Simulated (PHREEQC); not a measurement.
**Buffer: speciation**

Solution (20 °C): 0.011 mol/kgw H3PO4, 0.13 mol/kgw Na2CO3 and 0.091 mol/kgw NaCl. Closed to the air; pH follows from the charge balance.

The numbers come from PHREEQC with the ion-association model, phreeqc.dat.

Precipitation was switched off in this run.

Question: Estimate the pH.

Answer: pH 10.32.

Question: In which forms is Na present?

Answer: Na+ 83 %, NaCO3- 16 % of the Na.

Complexes and solids missing from the database can't appear.
